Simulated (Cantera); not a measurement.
An adiabatic, constant-pressure homogeneous reactor starts with CH₃OH : O₂ : N₂ = 1 : 2.38 : 8.95 (molar parts), equivalence ratio 0.63, at 1700 K and 12000 Torr. Integrator tolerance rtol = 1e-08.

Cantera simulation using GRI-Mech 3.0 (53 species, 325 reactions); the numbers are that mechanism's predictions, not measurements. GRI-Mech 3.0 was tuned for natural gas; its chemistry of methanol as a main component is partial and can be far from experiment. The pressure lies above the range GRI-Mech 3.0 was tuned for (to about 10 atm).

```tsv
quantity	before	after
time of steepest temperature rise	5.25 µs	58.4 µs
temperature at 0.400 s	2781 K	2645 K
equilibrium temperature	2781 K	2645 K
x(CH₃OH) at 0.400 s	<1e-12 (gas-phase equilibrium <1e-12)	<1e-12 (gas-phase equilibrium <1e-12)
x(O₂) at 0.400 s	0.0603 (gas-phase equilibrium 0.0603)	0.0639 (gas-phase equilibrium 0.0639)
x(H₂O₂) at 0.400 s	1.71e-6 (gas-phase equilibrium 1.71e-6)	3.24e-7 (gas-phase equilibrium 3.24e-7)
x(CH₂CO) at 0.400 s	<1e-12 (gas-phase equilibrium <1e-12)	<1e-12 (gas-phase equilibrium <1e-12)
x(O) at 0.400 s	0.00311 (gas-phase equilibrium 0.00311)	0.00718 (gas-phase equilibrium 0.00718)
```

**Question.** Which change was made?
A. pressure from 12000 Torr to 5400 Torr
B. initial temperature 1700 to 1223 K
C. constant volume in place of constant pressure
D. pressure from 12000 Torr to 760 Torr

**Answer.** D, pressure from 12000 Torr to 760 Torr
